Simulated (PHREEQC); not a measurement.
Part of a PHREEQC output (ion-association model, wateq4f.dat) (species under 1e-09 mol/kgw left out):

```
Initial solution 1.

-----------------------------Solution composition------------------------------

	Elements           Molality       Moles

	Cl                5.430e-02   5.430e-02
	K                 2.300e-03   2.300e-03
	Mg                2.600e-02   2.600e-02
	Na                8.200e-05   8.200e-05
	P                 4.100e-05   4.100e-05

----------------------------Description of solution----------------------------

                                       pH  =   6.858      Charge balance
                                       pe  =   4.000
                        Activity of water  =   0.999
                 Ionic strength (mol/kgw)  =   8.029e-02
                       Mass of water (kg)  =   1.000e+00
                 Total alkalinity (eq/kg)  =   4.100e-05
                       Temperature (°C)  =  60.00
                  Electrical balance (eq)  =   4.977e-16
 Percent error, 100*(Cat-|An|)/(Cat+|An|)  =   0.00
                               Iterations  =   8
                                  Total H  = 1.110125e+02
                                  Total O  = 5.550639e+01

----------------------------Distribution of species----------------------------

                                               Log       Log       Log    mole V
   Species          Molality    Activity  Molality  Activity     Gamma  cm³/mol

   OH-             8.732e-07   6.683e-07    -6.059    -6.175    -0.116     (0)
   H+              1.681e-07   1.387e-07    -6.774    -6.858    -0.083      0.00
   H2O             5.551e+01   9.986e-01     1.744    -0.001     0.000     18.32
Cl            5.430e-02
   Cl-             5.430e-02   4.167e-02    -1.265    -1.380    -0.115     (0)
K             2.300e-03
   K+              2.300e-03   1.765e-03    -2.638    -2.753    -0.115     (0)
   KHPO4-          8.570e-09   6.771e-09    -8.067    -8.169    -0.102     (0)
Mg            2.600e-02
   Mg+2            2.596e-02   1.056e-02    -1.586    -1.976    -0.391     (0)
   MgHPO4          2.714e-05   2.765e-05    -4.566    -4.558     0.008     (0)
   MgOH+           5.822e-06   4.671e-06    -5.235    -5.331    -0.096     (0)
   MgH2PO4+        2.935e-06   2.319e-06    -5.532    -5.635    -0.102     (0)
   MgPO4-          1.075e-06   8.492e-07    -5.969    -6.071    -0.102     (0)
Na            8.200e-05
   Na+             8.200e-05   6.422e-05    -4.086    -4.192    -0.106     (0)
P             4.100e-05
   MgHPO4          2.714e-05   2.765e-05    -4.566    -4.558     0.008     (0)
   HPO4-2          5.172e-06   1.967e-06    -5.286    -5.706    -0.420     (0)
   H2PO4-          4.667e-06   3.688e-06    -5.331    -5.433    -0.102     (0)
   MgH2PO4+        2.935e-06   2.319e-06    -5.532    -5.635    -0.102     (0)
   MgPO4-          1.075e-06   8.492e-07    -5.969    -6.071    -0.102     (0)
   KHPO4-          8.570e-09   6.771e-09    -8.067    -8.169    -0.102     (0)

------------------------------Saturation indices-------------------------------

  Phase               SI** log IAP   log K(333 K,   1 atm)

  Brucite          -3.01     11.74   14.75  Mg(OH)2
  H2(g)           -21.72    -25.00   -3.29  H2
  H2O(g)           -0.70     -0.00    0.70  H2O
  Halite           -7.23     -5.57    1.65  NaCl
  O2(g)           -29.21    -32.27   -3.06  O2

**For a gas, SI = log10(fugacity). Fugacity = pressure * phi / 1 atm.
  For ideal gases, phi = 1.
```

Problem. What share of the P does its main species hold, and what mean charge does dissolved P carry?

Solution. MgHPO4 holds 66 % of the P; over all its species the charge per P is -0.32.

This is a speciation only: nothing precipitates in the calculation. Species that the database lacks are ignored. H3PO4, which wateq4f.dat lacks, is added to it with the constant of phreeqc.dat. Away from 25 °C the constants follow the database's enthalpies or fits; those with neither stay at their 25 °C values. Rows of some solids may be left out of the saturation table. The pe isn't typed and stays at its default of 4, so the indices of metals, sulfur and redox gases mean little. Solids whose constants lack an enthalpy keep their 25 °C log K in the table.
